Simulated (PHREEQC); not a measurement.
Part of a PHREEQC output (ion-association model, wateq4f.dat) (species under 1e-09 mol/kgw left out):

```
Initial solution 1.

-----------------------------Solution composition------------------------------

	Elements           Molality       Moles

	Cl                6.200e-04   6.200e-04
	F                 2.276e-01   2.276e-01
	N(-3)             3.800e-03   3.800e-03

----------------------------Description of solution----------------------------

                                       pH  =   2.002      Charge balance
                                       pe  =   4.000
                        Activity of water  =   0.997
                 Ionic strength (mol/kgw)  =   1.486e-02
                       Mass of water (kg)  =   1.000e+00
                 Total alkalinity (eq/kg)  =  -2.244e-01
                       Temperature (°C)  =  25.00
                  Electrical balance (eq)  =  -2.693e-11
 Percent error, 100*(Cat-|An|)/(Cat+|An|)  =  -0.00
                               Iterations  =   9
                                  Total H  = 1.112521e+02
                                  Total O  = 5.550622e+01

----------------------------Distribution of species----------------------------

                                               Log       Log       Log    mole V
   Species          Molality    Activity  Molality  Activity     Gamma  cm³/mol

   H+              1.106e-02   9.955e-03    -1.956    -2.002    -0.046      0.00
   H2O             5.551e+01   9.967e-01     1.744    -0.001     0.000     18.07
Cl            6.200e-04
   Cl-             6.200e-04   5.471e-04    -3.208    -3.262    -0.054     (0)
F             2.276e-01
   HF              1.259e-01   1.263e-01    -0.900    -0.899     0.001     (0)
   H2F2            4.142e-02   4.157e-02    -1.383    -1.381     0.001     (0)
   F-              9.591e-03   8.460e-03    -2.018    -2.073    -0.055     (0)
   HF2-            4.648e-03   4.099e-03    -2.333    -2.387    -0.055     (0)
N(-3)         3.800e-03
   NH4+            3.800e-03   3.362e-03    -2.420    -2.473    -0.053     (0)

------------------------------Saturation indices-------------------------------

  Phase               SI** log IAP   log K(298 K,   1 atm)

  H2(g)           -12.00    -15.15   -3.15  H2
  H2O(g)           -1.51     -0.00    1.51  H2O
  NH3(g)          -11.49     -9.72    1.77  NH3
  O2(g)           -59.18    -62.08   -2.89  O2

**For a gas, SI = log10(fugacity). Fugacity = pressure * phi / 1 atm.
  For ideal gases, phi = 1.
```

What share of the F does its main species hold, and what mean charge does dissolved F carry?

HF holds 55 % of the F; over all its species the charge per F is -0.06.

Precipitation was switched off in this run. Complexes and solids missing from the database can't appear. wateq4f.dat counts part of the HF as a dimer, H2F2, which phreeqc.dat doesn't know; its constant is uncertain. Rows of some solids may be left out of the saturation table. The pe isn't typed and stays at its default of 4, so the indices of metals, sulfur and redox gases mean little.
